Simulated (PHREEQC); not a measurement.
A solution holds 0.7 mmol/kgw Pb(NO3)2, 0.0102 mmol/kgw H2SO4 and 30 mmol/kgw NaCl, at 25 °C. Closed to the air; pH follows from the charge balance.

The numbers come from PHREEQC with the ion-association model, phreeqc.dat.

Task: Give the saturation index SI = log(IAP/K) of Pb(OH)2 (Pb(OH)2), Anglesite (PbSO4), Halite (NaCl), before anything precipitates. Which could form?

Result: Pb(OH)2 -2.32; Anglesite -1.20; Halite -4.76. All of them are undersaturated. (pH 4.74.)

A positive SI says that a solid can form, not how fast.
